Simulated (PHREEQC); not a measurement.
Part of a PHREEQC output (ion-association model, phreeqc.dat) (species under 1e-09 mol/kgw left out):

```
Initial solution 1.

-----------------------------Solution composition------------------------------

	Elements           Molality       Moles

	C(4)              2.908e-04   2.908e-04  Equilibrium with CO2(g)
	Cl                6.800e-01   6.800e-01
	Fe(3)             1.820e-03   1.820e-03
	Li                5.400e-04   5.400e-04
	S(6)              3.000e-03   3.000e-03

----------------------------Description of solution----------------------------

                                       pH  =   0.292      Charge balance
                                       pe  =   4.000
    Specific Conductance (µS/cm,  25°C)  = 195631
                        Density (g/cm³)  =   1.00922
                               Volume (L)  =   1.01583
                        Activity of water  =   0.977
                 Ionic strength (mol/kgw)  =   6.829e-01
                       Mass of water (kg)  =   1.000e+00
                 Total alkalinity (eq/kg)  =  -6.836e-01
                       Total CO2 (mol/kg)  =   2.908e-04
                       Temperature (°C)  =  25.00
                  Electrical balance (eq)  =  -1.740e-17
 Percent error, 100*(Cat-|An|)/(Cat+|An|)  =  -0.00
                               Iterations  =  15
                                  Total H  = 1.116924e+02
                                  Total O  = 5.551880e+01

----------------------------Distribution of species----------------------------

                                               Log       Log       Log    mole V
   Species          Molality    Activity  Molality  Activity     Gamma  cm³/mol

   H+              6.772e-01   5.109e-01    -0.169    -0.292    -0.122      0.00
   H2O             5.551e+01   9.769e-01     1.744    -0.010     0.000     18.07
C(4)          2.908e-04
   CO2             2.908e-04   3.403e-04    -3.536    -3.468     0.068     34.43
   (CO2)2          1.816e-09   2.125e-09    -8.741    -8.673     0.068     68.87
Cl            6.800e-01
   Cl-             6.778e-01   4.270e-01    -0.169    -0.370    -0.201     18.79
   FeCl+2          1.012e-03   1.951e-04    -2.995    -3.710    -0.715     (0)
   FeCl2+          5.616e-04   3.721e-04    -3.251    -3.429    -0.179     (0)
   FeCl3           1.358e-05   1.589e-05    -4.867    -4.799     0.068     (0)
Fe(3)         1.820e-03
   FeCl+2          1.012e-03   1.951e-04    -2.995    -3.710    -0.715     (0)
   FeCl2+          5.616e-04   3.721e-04    -3.251    -3.429    -0.179     (0)
   Fe+3            1.912e-04   1.513e-05    -3.719    -4.820    -1.102     (0)
   FeHSO4+2        2.987e-05   9.333e-06    -4.525    -5.030    -0.505     (0)
   FeCl3           1.358e-05   1.589e-05    -4.867    -4.799     0.068     (0)
   FeSO4+          1.030e-05   6.822e-06    -4.987    -5.166    -0.179     (0)
   FeOH+2          9.693e-07   1.868e-07    -6.014    -6.729    -0.715     (0)
   Fe(SO4)2-       8.210e-09   6.139e-09    -8.086    -8.212    -0.126     (0)
Li            5.400e-04
   Li+             5.399e-04   3.732e-04    -3.268    -3.428    -0.160     -0.70
   LiSO4-          1.011e-07   6.701e-08    -6.995    -7.174    -0.179     (0)
S(6)          3.000e-03
   HSO4-           2.732e-03   2.043e-03    -2.563    -2.690    -0.126     40.97
   SO4-2           2.273e-04   4.113e-05    -3.643    -4.386    -0.742     17.51
   FeHSO4+2        2.987e-05   9.333e-06    -4.525    -5.030    -0.505     (0)
   FeSO4+          1.030e-05   6.822e-06    -4.987    -5.166    -0.179     (0)
   LiSO4-          1.011e-07   6.701e-08    -6.995    -7.174    -0.179     (0)
   Fe(SO4)2-       8.210e-09   6.139e-09    -8.086    -8.212    -0.126     (0)

------------------------------Saturation indices-------------------------------

  Phase               SI** log IAP   log K(298 K,   1 atm)

  CO2(g)           -2.00     -3.47   -1.47  CO2	 Pressure   0.0 atm, phi 1.000
  Fe(OH)3(a)       -8.87     -3.98    4.89  Fe(OH)3
  Goethite         -2.97     -3.97   -1.00  FeOOH
  H2(g)            -8.63    -11.73   -3.10  H2
  H2O(g)           -1.51     -0.01    1.50  H2O
  Hematite         -3.91     -7.92   -4.01  Fe2O3
  O2(g)           -66.04    -68.93   -2.89  O2

**For a gas, SI = log10(fugacity). Fugacity = pressure * phi / 1 atm.
  For ideal gases, phi = 1.
```

Q: What share of the S does its main species hold, and what mean charge does dissolved S carry?

A: HSO4- holds 91 % of the S; over all its species the charge per S is -1.04.

Precipitation was switched off in this run. Complexes and solids missing from the database can't appear. Rows of some solids may be left out of the saturation table. The pe isn't typed and stays at its default of 4, so the indices of metals, sulfur and redox gases mean little.
